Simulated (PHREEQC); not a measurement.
PHREEQC input (ion-association model, wateq4f.dat):

```
SOLUTION 1
  temp 25
  units mol/kgw
  pH 7 charge
  F 0.405
  Si 0.0013
  B 0.099
  Cl 0.16
END
```

Output:

```
Initial solution 1.

-----------------------------Solution composition------------------------------

	Elements           Molality       Moles

	B                 9.900e-02   9.900e-02
	Cl                1.600e-01   1.600e-01
	F                 4.050e-01   4.050e-01
	Si                1.300e-03   1.300e-03

----------------------------Description of solution----------------------------

                                       pH  =   0.692      Charge balance
                                       pe  =   4.000
                        Activity of water  =   0.991
                 Ionic strength (mol/kgw)  =   2.594e-01
                       Mass of water (kg)  =   1.000e+00
                 Total alkalinity (eq/kg)  =  -5.650e-01
                       Temperature (°C)  =  25.00
                  Electrical balance (eq)  =  -6.310e-14
 Percent error, 100*(Cat-|An|)/(Cat+|An|)  =  -0.00
                               Iterations  =  11
                                  Total H  = 1.113011e+02
                                  Total O  = 5.551913e+01

----------------------------Distribution of species----------------------------

                                               Log       Log       Log    mole V
   Species          Molality    Activity  Molality  Activity     Gamma  cm³/mol

   H+              2.581e-01   2.033e-01    -0.588    -0.692    -0.104      0.00
   OH-             7.114e-14   4.879e-14   -13.148   -13.312    -0.164     (0)
   H2O             5.551e+01   9.909e-01     1.744    -0.004     0.000     18.07
B             9.900e-02
   BF4-            9.332e-02   6.121e-02    -1.030    -1.213    -0.183     (0)
   H3BO3           3.531e-03   3.748e-03    -2.452    -2.426     0.026     (0)
   BF3OH-          1.989e-03   1.305e-03    -2.701    -2.884    -0.183     (0)
   BF2(OH)2-       1.575e-04   1.033e-04    -3.803    -3.986    -0.183     (0)
   BF(OH)3-        1.277e-07   8.374e-08    -6.894    -7.077    -0.183     (0)
   H2BO3-          1.617e-11   1.061e-11   -10.791   -10.974    -0.183     (0)
Cl            1.600e-01
   Cl-             1.600e-01   1.107e-01    -0.796    -0.956    -0.160     (0)
F             4.050e-01
   BF4-            9.332e-02   6.121e-02    -1.030    -1.213    -0.183     (0)
   HF              1.612e-02   1.711e-02    -1.793    -1.767     0.026     (0)
   BF3OH-          1.989e-03   1.305e-03    -2.701    -2.884    -0.183     (0)
   SiF6-2          1.296e-03   3.522e-04    -2.887    -3.453    -0.566     (0)
   H2F2            7.190e-04   7.632e-04    -3.143    -3.117     0.026     (0)
   BF2(OH)2-       1.575e-04   1.033e-04    -3.803    -3.986    -0.183     (0)
   F-              8.184e-05   5.612e-05    -4.087    -4.251    -0.164     (0)
   HF2-            5.374e-06   3.685e-06    -5.270    -5.434    -0.164     (0)
   BF(OH)3-        1.277e-07   8.374e-08    -6.894    -7.077    -0.183     (0)
H(0)          5.514e-13
   H2              2.757e-13   2.927e-13   -12.560   -12.534     0.026     (0)
O(0)          0.000e+00
   O2              0.000e+00   0.000e+00   -67.347   -67.321     0.026     (0)
Si            1.300e-03
   SiF6-2          1.296e-03   3.522e-04    -2.887    -3.453    -0.566     (0)
   H4SiO4          3.958e-06   4.201e-06    -5.403    -5.377     0.026     (0)
   H3SiO4-         4.360e-15   3.047e-15   -14.361   -14.516    -0.156     (0)
   H2SiO4-2        3.583e-27   1.019e-27   -26.446   -26.992    -0.546     (0)

------------------------------Saturation indices-------------------------------

  Phase               SI** log IAP   log K(298 K,   1 atm)

  Chalcedony       -1.82     -5.37   -3.55  SiO2
  Cristobalite     -1.78     -5.37   -3.59  SiO2
  H2(g)            -9.38    -12.53   -3.15  H2
  H2O(g)           -1.51     -0.00    1.51  H2O
  O2(g)           -64.43    -67.32   -2.89  O2
  Quartz           -1.39     -5.37   -3.98  SiO2
  Silicagel        -2.35     -5.37   -3.02  SiO2
  SiO2(a)          -2.66     -5.37   -2.71  SiO2

**For a gas, SI = log10(fugacity). Fugacity = pressure * phi / 1 atm.
  For ideal gases, phi = 1.
```

This is a speciation only: nothing precipitates in the calculation. Complexes and solids missing from the database can't appear. SiF6-2 is the database's only silicon fluoride. Real BF4- forms and hydrolyses slowly; the run takes it at equilibrium. Rows of some solids may be left out of the saturation table. The pe isn't typed and stays at its default of 4, so the indices of metals, sulfur and redox gases mean little.
